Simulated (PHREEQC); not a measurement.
1.5 g of hydrous ferric oxide (600 m²/g; 0.2 weak and 0.005 strong sites per Fe, Dzombak-Morel constants, diffuse double layer) in 1 kg of water with 0.05 mol/kgw of an inert sodium salt and 0.42 mmol/kgw NaAsO2, at 25 °C; the pH is set by adding NaOH or the inert anion's acid. No oxygen is let in. No CO2 enters from the air. Precipitation was switched off in this run.

Base run: PHREEQC, ion-association model, wateq4f.dat. Each further column changes one thing. The table gives surface charge σ (C/m²).

```csv
pH,base,background salt from 0.05 to 0.005 mol/kgw,oxide from 1.5 to 7.5 g/kgw
3,0.318,0.283,0.351
4.33,0.239,0.147,0.260
5,0.171,0.091,[?]
5.67,0.110,0.052,0.116
7,0.033,0.013,0.034
8.33,-0.006,[?],-0.006
9,-0.025,-0.010,-0.026
9.67,-0.053,[?],-0.055
11,-0.152,[?],-0.160
```

Some entries are withheld; supply them.


- 5, oxide from 1.5 to 7.5 g/kgw: 0.183
- 8.33, background salt from 0.05 to 0.005 mol/kgw: -0.002
- 9.67, background salt from 0.05 to 0.005 mol/kgw: -0.022
- 11, background salt from 0.05 to 0.005 mol/kgw: -0.080

The oxide is taken as insoluble; below pH 4 it would dissolve.
